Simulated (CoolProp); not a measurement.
Acetone at 298.15 K and 0.0159 MPa is compressed adiabatically to 0.113 MPa with isentropic efficiency 0.75. Each further row changes one setting.

Model: reference Helmholtz-energy equation of state, Lemmon 2006, in CoolProp. It is a short technical equation, of lower accuracy than the large ones.

```tsv
case	work (kJ/kg)	final temperature (K)	final density (kg/m³)
as stated	122	386.5	2.10
efficiency 1	91.3	367.5	2.22
efficiency 0.65	140	398.1	2.03
```
